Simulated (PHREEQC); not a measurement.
PHREEQC input (ion-association model, phreeqc.dat):

```
SOLUTION 1
  temp 90
  units mmol/kgw
  pH 7 charge
  N(5) 7.2
  Pb 3.6
  Br 3.7
  K 3.7
END
```

Output (species under 1e-12 mol/kgw left out):

```
Initial solution 1.

-----------------------------Solution composition------------------------------

	Elements           Molality       Moles

	Br                3.700e-03   3.700e-03
	K                 3.700e-03   3.700e-03
	N(5)              7.200e-03   7.200e-03
	Pb                3.600e-03   3.600e-03

----------------------------Description of solution----------------------------

                                       pH  =   5.220      Charge balance
                                       pe  =   4.000
    Specific Conductance (µS/cm,  90°C)  = 3520
                        Density (g/cm³)  =   0.96661
                               Volume (L)  =   1.03623
                        Activity of water  =   1.000
                 Ionic strength (mol/kgw)  =   1.279e-02
                       Mass of water (kg)  =   1.000e+00
                 Total alkalinity (eq/kg)  =   1.284e-16
                       Temperature (°C)  =  90.00
                  Electrical balance (eq)  =   2.016e-15
 Percent error, 100*(Cat-|An|)/(Cat+|An|)  =   0.00
                               Iterations  =   9
                                  Total H  = 1.110124e+02
                                  Total O  = 5.552782e+01

----------------------------Distribution of species----------------------------

                                               Log       Log       Log    mole V
   Species          Molality    Activity  Molality  Activity     Gamma  cm³/mol

   H+              6.752e-06   6.030e-06    -5.171    -5.220    -0.049      0.00
   OH-             7.466e-08   6.528e-08    -7.127    -7.185    -0.058     -5.05
   H2O             5.551e+01   9.997e-01     1.744    -0.000     0.000     18.66
Br            3.700e-03
   Br-             3.016e-03   2.631e-03    -2.521    -2.580    -0.059     24.48
   PbBr+           6.830e-04   5.987e-04    -3.166    -3.223    -0.057     (0)
   PbBr2           3.078e-07   3.087e-07    -6.512    -6.510     0.001     (0)
K             3.700e-03
   K+              3.700e-03   3.236e-03    -2.432    -2.490    -0.058     10.11
N(5)          7.200e-03
   NO3-            7.032e-03   6.134e-03    -2.153    -2.212    -0.059     32.40
   PbNO3+          1.676e-04   1.469e-04    -3.776    -3.833    -0.057     (0)
Pb            3.600e-03
   Pb+2            2.742e-03   1.619e-03    -2.562    -2.791    -0.229    -16.74
   PbBr+           6.830e-04   5.987e-04    -3.166    -3.223    -0.057     (0)
   PbNO3+          1.676e-04   1.469e-04    -3.776    -3.833    -0.057     (0)
   PbOH+           5.970e-06   5.233e-06    -5.224    -5.281    -0.057     (0)
   Pb2OH+3         6.207e-07   1.897e-07    -6.207    -6.722    -0.515     (0)
   PbBr2           3.078e-07   3.087e-07    -6.512    -6.510     0.001     (0)
   Pb3(OH)4+2      2.145e-08   1.267e-08    -7.669    -7.897    -0.229     (0)
   Pb(OH)2         3.366e-10   3.376e-10    -9.473    -9.472     0.001     (0)

------------------------------Saturation indices-------------------------------

  Phase               SI** log IAP   log K(363 K,   1 atm)

  H2(g)           -18.70    -21.82   -3.12  H2
  H2O(g)           -0.16     -0.00    0.16  H2O
  O2(g)           -28.40    -31.52   -3.11  O2
  Pb(OH)2           1.33      7.65    6.31  Pb(OH)2

**For a gas, SI = log10(fugacity). Fugacity = pressure * phi / 1 atm.
  For ideal gases, phi = 1.
```

No solid was allowed to form. The solution is supersaturated, for example in Pb(OH)2, so a real one may precipitate; this is no full list. Species that the database lacks are ignored. Constants without temperature data keep their 25 °C values here. Rows of some solids may be left out of the saturation table. The pe isn't typed and stays at its default of 4, so the indices of metals, sulfur and redox gases mean little. The printed conductance leaves out ions that have no diffusion coefficient in the database. Solids whose constants lack an enthalpy keep their 25 °C log K in the table.
